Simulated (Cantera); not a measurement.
Source: NASA polynomial tables (part measured, part estimated), evaluated in Cantera. Values are per mole of reaction as written; species without (g) are pure solids or liquids, kept so even where they would boil at 1 bar.

4 H(g) + NO(g) + CrO3(g) ⇌ 4 OH(g) + CrN, with ΔH° = -630.3 kJ and ΔS° = -163.6 J/K at 300 K.

Task: How far is the shortcut ΔG° ≈ ΔH°(300 K) − T·ΔS°(300 K) from the full temperature-dependent value at 723, 873, 1023, 1173, 1323, 1473, 1623, 1773 K?

Result: 
| T (K) | shortcut (kJ) | full (kJ) | difference (kJ) | difference in log10 K |
|---|---|---|---|---|
| 723 | -512.0 | -510.0 | -1.9 | 0.14 |
| 873 | -487.4 | -483.6 | -3.9 | 0.23 |
| 1023 | -462.9 | -456.5 | -6.3 | 0.32 |
| 1173 | -438.3 | -429.1 | -9.3 | 0.41 |
| 1323 | -413.8 | -401.3 | -12.5 | 0.49 |
| 1473 | -389.2 | -373.3 | -16.0 | 0.57 |
| 1623 | -364.7 | -345.0 | -19.7 | 0.63 |
| 1773 | -340.2 | -316.7 | -23.5 | 0.69 |
The shortcut ignores the heat-capacity change of the reaction.
